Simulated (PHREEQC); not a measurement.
Consider water at 20 °C with 0.084 mol/kgw BaCl2, 0.071 mol/kgw NaBr and 0.072 mol/kgw MgCl2. Closed to the air; pH follows from the charge balance.

Computed with PHREEQC (ion-association model, wateq4f.dat).

Give the saturation index SI = log(IAP/K) of Brucite (Mg(OH)2), Halite (NaCl), before anything precipitates. Which could form?

Brucite -5.64; Halite -3.57. All of them are undersaturated.

A positive SI says that a solid can form, not how fast.
